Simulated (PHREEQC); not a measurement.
A made-up water analysis in mg/kgw, 25 °C, pH 8.06, pe 10.6:

```
constituent         mg/kgw
------------------  ------
Na                   0.931
K                     15.8
Ca                    17.6
Mg                    62.6
Cl                    44.5
S(6) as SO4            233
Alkalinity as HCO3    38.3
Zn                   0.083
Ba                   0.835
N(5) as NO3           1.82
```

Valence states are taken as typed.

All values are PHREEQC results (ion-association model, phreeqc.dat), not measurements.

**Question.** The ionic strength comes out as 0.0101 mol/kgw. What activity coefficients do CO3-2, OH-, Cl-, MgHCO3+, Mg+2 get?

**Answer.** CO3-2 0.67, OH- 0.90, Cl- 0.90, MgHCO3+ 0.90, Mg+2 0.67.

This is a speciation only: nothing precipitates in the calculation. Saturation is exceeded, for instance for Barite; the values hold only as long as no solid forms. The database's zinc carbonate complexes are estimates, stronger than later reviews accept.
